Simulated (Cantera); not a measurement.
Cantera with NASA thermochemical tables; ideal gases at 1 bar, condensed phases pure. Values are per mole of reaction as written; species without (g) are pure solids or liquids, kept so even where they would boil at 1 bar.

SrF2 + 2 H(g) → Sr + 2 HF(g), with ΔH° = 236.2 kJ and ΔS° = 90.6 J/K at 300 K.

How far is the shortcut ΔG° ≈ ΔH°(300 K) − T·ΔS°(300 K) from the full temperature-dependent value at 1275, 1425, 1575, 1725, 1875, 2025, 2175 K?


```csv
T (K),shortcut (kJ),full (kJ),difference (kJ),difference in log10 K,condensed phases
1275,120.7,145.3,-24.5,1.00,"SrF2(s), Sr(l)"
1425,107.1,137.9,-30.8,1.13,"SrF2(s), Sr(l)"
1575,93.6,131.8,-38.2,1.27,"SrF2(s), Sr(l)"
1725,80.0,126.7,-46.8,1.42,"SrF2(s), Sr(l)"
1875,66.4,124.5,-58.1,1.62,"SrF2(l), Sr(l)"
2025,52.8,123.2,-70.4,1.82,"SrF2(l), Sr(l)"
2175,39.2,122.2,-83.0,1.99,"SrF2(l), Sr(l)"
```
The shortcut ignores heat capacities and the phase changes listed.
